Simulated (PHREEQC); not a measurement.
PHREEQC input (ion-association model, wateq4f.dat):

```
SOLUTION 1
  temp 25
  units mmol/kgw
  pH 7 charge
  N(5) 48
  Pb 24
  S(6) 8.4
  Na 16.8
END
```

Output (species under 1e-12 mol/kgw left out):

```
Initial solution 1.

-----------------------------Solution composition------------------------------

	Elements           Molality       Moles

	N(5)              4.800e-02   4.800e-02
	Na                1.680e-02   1.680e-02
	Pb                2.400e-02   2.400e-02
	S(6)              8.400e-03   8.400e-03

----------------------------Description of solution----------------------------

                                       pH  =   4.846      Charge balance
                                       pe  =   4.000
                        Activity of water  =   0.999
                 Ionic strength (mol/kgw)  =   6.947e-02
                       Mass of water (kg)  =   1.000e+00
                 Total alkalinity (eq/kg)  =   4.033e-12
                       Temperature (°C)  =  25.00
                  Electrical balance (eq)  =  -7.784e-11
 Percent error, 100*(Cat-|An|)/(Cat+|An|)  =  -0.00
                               Iterations  =   6
                                  Total H  = 1.110125e+02
                                  Total O  = 5.568384e+01

----------------------------Distribution of species----------------------------

                                               Log       Log       Log    mole V
   Species          Molality    Activity  Molality  Activity     Gamma  cm³/mol

   H+              1.696e-05   1.425e-05    -4.771    -4.846    -0.076      0.00
   OH-             8.893e-10   7.013e-10    -9.051    -9.154    -0.103     (0)
   H2O             5.551e+01   9.985e-01     1.744    -0.001     0.000     18.07
N(5)          4.800e-02
   NO3-            4.403e-02   3.444e-02    -1.356    -1.463    -0.107     (0)
   PbNO3+          3.973e-03   3.187e-03    -2.401    -2.497    -0.096     (0)
Na            1.680e-02
   Na+             1.668e-02   1.342e-02    -1.778    -1.872    -0.095     (0)
   NaSO4-          1.151e-04   9.323e-05    -3.939    -4.030    -0.092     (0)
Pb            2.400e-02
   Pb+2            1.511e-02   6.256e-03    -1.821    -2.204    -0.383     (0)
   PbSO4           4.800e-03   4.878e-03    -2.319    -2.312     0.007     (0)
   PbNO3+          3.973e-03   3.187e-03    -2.401    -2.497    -0.096     (0)
   Pb(SO4)2-2      8.573e-05   3.549e-05    -4.067    -4.450    -0.383     (0)
   PbOH+           1.065e-05   8.546e-06    -4.972    -5.068    -0.096     (0)
   Pb2OH+3         8.708e-06   1.197e-06    -5.060    -5.922    -0.862     (0)
   Pb(OH)2         2.292e-10   2.329e-10    -9.640    -9.633     0.007     (0)
   Pb3(OH)4+2      1.878e-11   7.774e-12   -10.726   -11.109    -0.383     (0)
S(6)          8.400e-03
   PbSO4           4.800e-03   4.878e-03    -2.319    -2.312     0.007     (0)
   SO4-2           3.311e-03   1.386e-03    -2.480    -2.858    -0.378     (0)
   NaSO4-          1.151e-04   9.323e-05    -3.939    -4.030    -0.092     (0)
   Pb(SO4)2-2      8.573e-05   3.549e-05    -4.067    -4.450    -0.383     (0)
   HSO4-           2.401e-06   1.921e-06    -5.620    -5.716    -0.097     (0)

------------------------------Saturation indices-------------------------------

  Phase               SI** log IAP   log K(298 K,   1 atm)

  Anglesite         2.73     -5.06   -7.79  PbSO4
  H2(g)           -17.69    -20.84   -3.15  H2
  H2O(g)           -1.51     -0.00    1.51  H2O
  Larnakite         2.71      2.43   -0.28  PbO:PbSO4
  Litharge         -5.23      7.49   12.72  PbO
  Massicot         -5.42      7.49   12.91  PbO
  Minium          -33.54     40.15   73.69  Pb3O4
  Mirabilite       -5.50     -6.61   -1.11  Na2SO4:10H2O
  O2(g)           -47.80    -50.70   -2.89  O2
  Pb(OH)2          -0.66      7.49    8.15  Pb(OH)2
  Pb2O(OH)2       -11.23     14.97   26.20  PbO:Pb(OH)2
  Pb2O3           -28.37     32.67   61.04  Pb2O3
  Pb3O2SO4         -0.49      9.91   10.40  PbSO4:2PbO
  Pb4(OH)6SO4      -3.70     17.40   21.10  Pb4(OH)6SO4
  Pb4O3SO4         -4.70     17.40   22.10  PbSO4:3PbO
  PbMetal         -14.47    -10.20    4.27  Pb
  PbO:0.3H2O       -5.49      7.49   12.98  PbO:0.33H2O
  Plattnerite     -24.12     25.18   49.30  PbO2
  Thenardite       -6.42     -6.60   -0.18  Na2SO4

**For a gas, SI = log10(fugacity). Fugacity = pressure * phi / 1 atm.
  For ideal gases, phi = 1.
```

This is a speciation only: nothing precipitates in the calculation. Examples of supersaturated solids here: Anglesite, Larnakite. Others may be too. Rows of some solids may be left out of the saturation table. The pe isn't typed and stays at its default of 4, so the indices of metals, sulfur and redox gases mean little.
